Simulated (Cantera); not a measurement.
Standard-state values (1 bar) from the NASA 1993 polynomials, evaluated with Cantera. Values are per mole of reaction as written; species without (g) are pure solids or liquids, kept so even where they would boil at 1 bar. TiO: taken at fixed stoichiometry.

Between 2773 and 2898 K, where is each reaction favourable under standard conditions?
- Ti + 7 TiO₂ ⇌ 2 Ti₄O₇
- 2 NO₂(g) + 4 Ti ⇌ N₂(g) + 4 TiO


- Ti + 7 TiO₂ ⇌ 2 Ti₄O₇: ΔG° is -371 kJ at 2773 K and -380 kJ at 2898 K; it stays negative (K > 1). ΔH° is -162 kJ and ΔS° 75 J/K at 2898 K.
- 2 NO₂(g) + 4 Ti ⇌ N₂(g) + 4 TiO: ΔG° is -1632 kJ at 2773 K and -1613 kJ at 2898 K; it stays negative (K > 1). ΔH° is -2056 kJ and ΔS° -153 J/K at 2898 K.
